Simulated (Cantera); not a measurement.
An adiabatic, constant-volume homogeneous reactor starts with C2H4 : O2 : N2 = 1 : 6.98 : 26.2 (molar parts), equivalence ratio 0.43, at 1300 K and 10.0 bar.

Model: GRI-Mech 3.0 (53 species, 325 reactions), integrated in Cantera. GRI-Mech 3.0 was tuned for natural gas; its chemistry of ethylene as a main component is partial and can be far from experiment.

One state of this run: T (K) = 2501; P (bar) = 19.3; x C2H4 = <1e-12; x O2 = 0.107; x NO = 0.0162; x C2H = <1e-12; x NO2 = 4.50e-5; x H2 = 0.000234; x OH = 0.00439. x: mole fraction; the columns are a selection and need not sum to one.

Question: Which value of t (s) does it belong to?
A. 0.00100
B. 2.40e-5
C. 0.0416
D. 0.00347

Answer: C, 0.0416
